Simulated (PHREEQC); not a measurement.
Part of a PHREEQC output (ion-association model, phreeqc.dat) (species under 1e-09 mol/kgw left out):

```
Initial solution 1.

-----------------------------Solution composition------------------------------

	Elements           Molality       Moles

	Cd                7.100e-02   7.100e-02
	Cl                1.420e-01   1.420e-01

----------------------------Description of solution----------------------------

                                       pH  =   5.476      Charge balance
                                       pe  =   4.000
    Specific Conductance (µS/cm,  20°C)  = 5546
                        Density (g/cm³)  =   1.00960
                               Volume (L)  =   1.00338
                        Activity of water  =   0.997
                 Ionic strength (mol/kgw)  =   9.508e-02
                       Mass of water (kg)  =   1.000e+00
                 Total alkalinity (eq/kg)  =   3.427e-14
                       Temperature (°C)  =  20.00
                  Electrical balance (eq)  =  -2.044e-10
 Percent error, 100*(Cat-|An|)/(Cat+|An|)  =  -0.00
                               Iterations  =   8
                                  Total H  = 1.110124e+02
                                  Total O  = 5.550622e+01

----------------------------Distribution of species----------------------------

                                               Log       Log       Log    mole V
   Species          Molality    Activity  Molality  Activity     Gamma  cm³/mol

   H+              4.033e-06   3.342e-06    -5.394    -5.476    -0.082      0.00
   OH-             2.664e-09   2.043e-09    -8.574    -8.690    -0.115     -3.98
   H2O             5.551e+01   9.975e-01     1.744    -0.001     0.000     18.05
Cd            7.100e-02
   CdCl+           4.544e-02   3.570e-02    -1.343    -1.447    -0.105      5.28
   Cd+2            1.655e-02   6.304e-03    -1.781    -2.200    -0.419    -18.38
   CdCl2           8.618e-03   8.808e-03    -2.065    -2.055     0.010     23.14
   CdCl3-          3.952e-04   3.105e-04    -3.403    -3.508    -0.105     73.41
   CdOHCl          3.863e-06   3.949e-06    -5.413    -5.404     0.010     (0)
   CdOH+           1.366e-07   1.073e-07    -6.864    -6.969    -0.105     (0)
   Cd2OH+3         3.096e-08   3.531e-09    -7.509    -8.452    -0.943     (0)
Cl            1.420e-01
   Cl-             7.814e-02   6.031e-02    -1.107    -1.220    -0.112     18.15
   CdCl+           4.544e-02   3.570e-02    -1.343    -1.447    -0.105      5.28
   CdCl2           8.618e-03   8.808e-03    -2.065    -2.055     0.010     23.14
   CdCl3-          3.952e-04   3.105e-04    -3.403    -3.508    -0.105     73.41
   CdOHCl          3.863e-06   3.949e-06    -5.413    -5.404     0.010     (0)

------------------------------Saturation indices-------------------------------

  Phase               SI** log IAP   log K(293 K,   1 atm)

  Cd(OH)2          -4.90      8.75   13.65  Cd(OH)2
  H2(g)           -18.99    -22.08   -3.09  H2
  H2O(g)           -1.63     -0.00    1.63  H2O
  O2(g)           -47.01    -49.86   -2.85  O2

**For a gas, SI = log10(fugacity). Fugacity = pressure * phi / 1 atm.
  For ideal gases, phi = 1.
```

Question: What share of the Cl does its main species hold, and what mean charge does dissolved Cl carry?

Answer: Cl- holds 55 % of the Cl; over all its species the charge per Cl is -0.23.

Precipitation was switched off in this run. Rows of some solids may be left out of the saturation table. The pe isn't typed and stays at its default of 4, so the indices of metals, sulfur and redox gases mean little. The printed conductance leaves out ions that have no diffusion coefficient in the database.
